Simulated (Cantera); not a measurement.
Mixture: C₂H₄ : O₂ : N₂ = 1 : 1.67 : 6.27 (molar parts), at 6680 Torr, adiabatic and at constant pressure. Ignition delay is the time to a rise of 400 K.

Detailed kinetics in Cantera: GRI-Mech 3.0 (53 species, 325 reactions). GRI-Mech 3.0 was tuned for natural gas; its chemistry of ethylene as a main component is partial and can be far from experiment.

Problem. What does this change do: pressure from 6680 Torr to 11300 Torr?

Solution. 
```tsv
quantity	before	after
delay at 1000 K	81.7 ms	47.7 ms
delay at 1200 K	0.924 ms	0.964 ms
delay at 1400 K	14.9 µs	15.4 µs
delay at 1600 K	2.87 µs	2.02 µs
apparent activation energy between 1500 and 1700 K	110 kJ/mol	130 kJ/mol
```
The pressure lies above the range GRI-Mech 3.0 was tuned for (to about 10 atm).
